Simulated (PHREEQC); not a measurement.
Part of a PHREEQC output (ion-association model, phreeqc.dat) (species under 1e-09 mol/kgw left out):

```
Initial solution 1.

-----------------------------Solution composition------------------------------

	Elements           Molality       Moles

	B                 7.600e-03   7.600e-03
	Cl                3.800e-02   3.800e-02
	K                 2.580e-01   2.580e-01
	Na                3.800e-03   3.800e-03
	P                 2.200e-01   2.200e-01

----------------------------Description of solution----------------------------

                                       pH  =   5.007      Charge balance
                                       pe  =   4.000
    Specific Conductance (µS/cm,  20°C)  = 19936
                        Density (g/cm³)  =   1.02050
                               Volume (L)  =   1.01256
                        Activity of water  =   0.991
                 Ionic strength (mol/kgw)  =   2.649e-01
                       Mass of water (kg)  =   1.000e+00
                 Total alkalinity (eq/kg)  =   3.800e-03
                       Temperature (°C)  =  20.00
                  Electrical balance (eq)  =   2.466e-16
 Percent error, 100*(Cat-|An|)/(Cat+|An|)  =   0.00
                               Iterations  =  10
                                  Total H  = 1.114714e+02
                                  Total O  = 5.640902e+01

----------------------------Distribution of species----------------------------

                                               Log       Log       Log    mole V
   Species          Molality    Activity  Molality  Activity     Gamma  cm³/mol

   H+              1.249e-05   9.848e-06    -4.903    -5.007    -0.103      0.00
   OH-             1.004e-09   6.889e-10    -8.998    -9.162    -0.164     -3.61
   H2O             5.551e+01   9.910e-01     1.744    -0.004     0.000     18.05
B             7.600e-03
   H3BO3           7.599e-03   8.077e-03    -2.119    -2.093     0.026     38.83
   H2BO3-          5.825e-07   4.301e-07    -6.235    -6.366    -0.132     (0)
Cl            3.800e-02
   Cl-             3.800e-02   2.647e-02    -1.420    -1.577    -0.157     18.34
K             2.580e-01
   K+              2.575e-01   1.783e-01    -0.589    -0.749    -0.160      9.22
   KHPO4-          4.597e-04   3.359e-04    -3.338    -3.474    -0.136     39.20
Na            3.800e-03
   Na+             3.793e-03   2.796e-03    -2.421    -2.554    -0.132     -1.11
   NaHPO4-         7.207e-06   5.267e-06    -5.142    -5.278    -0.136     51.26
P             2.200e-01
   H2PO4-          2.158e-01   1.577e-01    -0.666    -0.802    -0.136     34.03
   HPO4-2          3.548e-03   9.662e-04    -2.450    -3.015    -0.565      8.60
   KHPO4-          4.597e-04   3.359e-04    -3.338    -3.474    -0.136     39.20
   H3PO4           2.025e-04   2.152e-04    -3.694    -3.667     0.026     47.12
   NaHPO4-         7.207e-06   5.267e-06    -5.142    -5.278    -0.136     51.26
   PO4-3           1.001e-09   3.996e-11    -8.999   -10.398    -1.399    -19.13

------------------------------Saturation indices-------------------------------

  Phase               SI** log IAP   log K(293 K,   1 atm)

  H2(g)           -18.05    -21.14   -3.09  H2
  H2O(g)           -1.64     -0.00    1.63  H2O
  Halite           -5.70     -4.13    1.57  NaCl
  O2(g)           -48.89    -51.75   -2.85  O2
  Sylvite          -3.20     -2.33    0.87  KCl

**For a gas, SI = log10(fugacity). Fugacity = pressure * phi / 1 atm.
  For ideal gases, phi = 1.
```

Q: What share of the P does its main species hold, and what mean charge does dissolved P carry?

A: H2PO4- holds 98 % of the P; over all its species the charge per P is -1.02.

This is a speciation only: nothing precipitates in the calculation. Rows of some solids may be left out of the saturation table. The pe isn't typed and stays at its default of 4, so the indices of metals, sulfur and redox gases mean little.
